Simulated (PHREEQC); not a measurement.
PHREEQC input (ion-association model, wateq4f.dat):

```
SOLUTION 1
  temp 20
  units mg/kgw
  pH 2.9
  pe 11.2
  Na 367
  K 431
  Ca 60.4
  Mg 80
  Cl 298
  S(6) 1510 as SO4
  Li 0.0845
  Al 14.2
END
```

Output:

```
Initial solution 1.

-----------------------------Solution composition------------------------------

	Elements           Molality       Moles

	Al                5.263e-04   5.263e-04
	Ca                1.507e-03   1.507e-03
	Cl                8.405e-03   8.405e-03
	K                 1.102e-02   1.102e-02
	Li                1.218e-05   1.218e-05
	Mg                3.291e-03   3.291e-03
	Na                1.596e-02   1.596e-02
	S(6)              1.572e-02   1.572e-02

----------------------------Description of solution----------------------------

                                       pH  =   2.900
                                       pe  =  11.200
                        Activity of water  =   0.999
                 Ionic strength (mol/kgw)  =   4.960e-02
                       Mass of water (kg)  =   1.000e+00
                 Total alkalinity (eq/kg)  =  -2.222e-03
                       Temperature (°C)  =  20.00
                  Electrical balance (eq)  =   5.518e-04
 Percent error, 100*(Cat-|An|)/(Cat+|An|)  =   0.81
                               Iterations  =   9
                                  Total H  = 1.110147e+02
                                  Total O  = 5.556909e+01

----------------------------Distribution of species----------------------------

                                               Log       Log       Log    mole V
   Species          Molality    Activity  Molality  Activity     Gamma  cm³/mol

   H+              1.472e-03   1.259e-03    -2.832    -2.900    -0.068      0.00
   OH-             6.624e-12   5.388e-12   -11.179   -11.269    -0.090     (0)
   H2O             5.551e+01   9.991e-01     1.744    -0.000     0.000     18.05
Al            5.263e-04
   AlSO4+          3.822e-04   3.144e-04    -3.418    -3.502    -0.085     (0)
   Al+3            7.787e-05   1.903e-05    -4.109    -4.720    -0.612     (0)
   Al(SO4)2-       6.587e-05   5.419e-05    -4.181    -4.266    -0.085     (0)
   AlOH+2          2.273e-07   1.080e-07    -6.643    -6.967    -0.323     (0)
   AlHSO4+2        7.344e-08   3.369e-08    -7.134    -7.472    -0.338     (0)
   Al(OH)2+        5.161e-10   4.285e-10    -9.287    -9.368    -0.081     (0)
   Al(OH)3         3.386e-14   3.424e-14   -13.470   -13.465     0.005     (0)
   Al(OH)4-        5.859e-17   4.820e-17   -16.232   -16.317    -0.085     (0)
Ca            1.507e-03
   Ca+2            1.002e-03   4.773e-04    -2.999    -3.321    -0.322     (0)
   CaSO4           5.010e-04   5.068e-04    -3.300    -3.295     0.005     (0)
   CaHSO4+         4.280e-06   3.522e-06    -5.369    -5.453    -0.085     (0)
   CaOH+           7.529e-14   6.287e-14   -13.123   -13.202    -0.078     (0)
Cl            8.405e-03
   Cl-             8.405e-03   6.848e-03    -2.075    -2.164    -0.089     (0)
H(0)          9.291e-32
   H2              4.645e-32   4.699e-32   -31.333   -31.328     0.005     (0)
K             1.102e-02
   K+              1.065e-02   8.675e-03    -1.973    -2.062    -0.089     (0)
   KSO4-           3.749e-04   3.112e-04    -3.426    -3.507    -0.081     (0)
Li            1.218e-05
   Li+             1.189e-05   9.924e-06    -4.925    -5.003    -0.078     (0)
   LiSO4-          2.923e-07   2.417e-07    -6.534    -6.617    -0.083     (0)
Mg            3.291e-03
   Mg+2            2.118e-03   1.034e-03    -2.674    -2.986    -0.312     (0)
   MgSO4           1.173e-03   1.186e-03    -2.931    -2.926     0.005     (0)
   MgOH+           2.243e-12   1.882e-12   -11.649   -11.725    -0.076     (0)
Na            1.596e-02
   Na+             1.555e-02   1.283e-02    -1.808    -1.892    -0.083     (0)
   NaSO4-          4.184e-04   3.473e-04    -3.378    -3.459    -0.081     (0)
O(0)          8.514e-32
   O2              4.257e-32   4.306e-32   -31.371   -31.366     0.005     (0)
S(6)          1.572e-02
   SO4-2           1.199e-02   5.580e-03    -1.921    -2.253    -0.332     (0)
   MgSO4           1.173e-03   1.186e-03    -2.931    -2.926     0.005     (0)
   HSO4-           7.461e-04   6.138e-04    -3.127    -3.212    -0.085     (0)
   CaSO4           5.010e-04   5.068e-04    -3.300    -3.295     0.005     (0)
   NaSO4-          4.184e-04   3.473e-04    -3.378    -3.459    -0.081     (0)
   AlSO4+          3.822e-04   3.144e-04    -3.418    -3.502    -0.085     (0)
   KSO4-           3.749e-04   3.112e-04    -3.426    -3.507    -0.081     (0)
   Al(SO4)2-       6.587e-05   5.419e-05    -4.181    -4.266    -0.085     (0)
   CaHSO4+         4.280e-06   3.522e-06    -5.369    -5.453    -0.085     (0)
   LiSO4-          2.923e-07   2.417e-07    -6.534    -6.617    -0.083     (0)
   AlHSO4+2        7.344e-08   3.369e-08    -7.134    -7.472    -0.338     (0)

------------------------------Saturation indices-------------------------------

  Phase               SI** log IAP   log K(293 K,   1 atm)

  Al(OH)3(a)       -7.15      3.98   11.13  Al(OH)3
  AlumK            -6.03    -11.29   -5.26  KAl(SO4)2:12H2O
  Alunite          -2.56     -3.33   -0.77  KAl3(SO4)2(OH)6
  Basaluminite    -14.84      7.86   22.70  Al4(OH)10SO4
  Boehmite         -4.96      3.98    8.94  AlOOH
  Brucite         -14.37      2.81   17.18  Mg(OH)2
  Diaspore         -3.21      3.98    7.19  AlOOH
  Epsomite         -3.07     -5.24   -2.18  MgSO4:7H2O
  Gibbsite         -4.42      3.98    8.40  Al(OH)3
  Gypsum           -0.99     -5.58   -4.58  CaSO4:2H2O
  H2(g)           -28.20    -31.33   -3.13  H2
  H2O(g)           -1.64     -0.00    1.64  H2O
  Halite           -5.63     -4.06    1.57  NaCl
  Jurbanite        -0.84     -4.07   -3.23  AlOHSO4
  Mirabilite       -4.69     -6.04   -1.35  Na2SO4:10H2O
  O2(g)           -28.51    -31.37   -2.85  O2
  Portlandite     -20.71      2.48   23.19  Ca(OH)2
  Thenardite       -5.87     -6.04   -0.17  Na2SO4

**For a gas, SI = log10(fugacity). Fugacity = pressure * phi / 1 atm.
  For ideal gases, phi = 1.
```

This is a speciation only: nothing precipitates in the calculation. Rows of some solids may be left out of the saturation table.
